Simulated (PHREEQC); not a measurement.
Predominance of As at 10 °C: total As 0.0002 mol/kgw, in an inert sodium salt; pH is set by adding NaOH or an inert acid, and the ionic strength runs from 0.0016 to 0.12 mol/kgw over the map. No CO2 enters from the air. The second axis is pe, inside the stability field of water, with full redox equilibrium. Solids allowed: Arsenolite, As_native. Others were left out.  Each point names the form that holds most of the As.

Model: ion-association model, wateq4f.dat, run in PHREEQC.

Which form predominates at each of these points? (1) pH 13, pe -7 (Eh -0.39 V); (2) pH 6, pe 5 (Eh 0.28 V); (3) pH 4, pe -2.5 (Eh -0.14 V); (4) pH 9, pe 5 (Eh 0.28 V); (5) pH 13, pe 0.5 (Eh 0.03 V); (6) pH 1, pe 18.5 (Eh 1.04 V); (7) pH 6, pe 0.5 (Eh 0.03 V).

(1) AsO4-3; (2) H2AsO4-; (3) As_native (solid); (4) HAsO4-2; (5) AsO4-3; (6) H3AsO4 (aq); (7) H3AsO3 (aq).

Phases and species missing from the database can't appear, and slow reactions may keep a real system off this map. At this temperature some constants are extrapolated from 25 °C, and those without enthalpy data are left unchanged.
